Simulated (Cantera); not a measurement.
Source: NASA polynomial tables (part measured, part estimated), evaluated in Cantera. Values are per mole of reaction as written; species without (g) are pure solids or liquids, kept so even where they would boil at 1 bar. VO: taken at fixed stoichiometry.

Task: Between 1748 and 1848 K, where is each reaction favourable under standard conditions?
- 3 VO + O3(g) ⇌ 3 VO2(g)
- 5 V2O4 ⇌ 2 V + 4 V2O5
- H2(g) + VO ⇌ H2O(g) + V

Result: 
- 3 VO + O3(g) ⇌ 3 VO2(g): ΔG° is -219 kJ at 1748 K and -251 kJ at 1848 K; it stays negative (K > 1). ΔH° is 340 kJ and ΔS° 320 J/K at 1848 K.
- 5 V2O4 ⇌ 2 V + 4 V2O5: ΔG° is 809 kJ at 1748 K and 800 kJ at 1848 K; it stays positive (K < 1). ΔH° is 559 kJ and ΔS° -130 J/K at 1848 K.
- H2(g) + VO ⇌ H2O(g) + V: ΔG° is 136 kJ at 1748 K and 135 kJ at 1848 K; it stays positive (K < 1). ΔH° is 161 kJ and ΔS° 14 J/K at 1848 K.
